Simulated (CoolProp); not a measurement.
The fluid at 293.15 K and 0.655 MPa (liquid) is heated at constant pressure to 482.2 K. The same conditions are run with several fluids, on thermodynamics alone (safety and materials aside).

Model: reference Helmholtz-energy equation of state of each fluid (acetone: Lemmon 2006; R114: Platzer 1990; ethanol: Schroeder 2014; n-butane: Bücker 2006), in CoolProp. The equations of Platzer and Polt are older, rougher fits.

Question: Rank acetone, R114, ethanol, n-butane by heat (kJ/kg), highest first.

Answer: ethanol (1230), acetone (819), n-butane (761), R114 (276)

```csv
fluid,final density (kg/m³)
acetone,10.2
R114,29.2
ethanol,7.88
n-butane,9.87
```
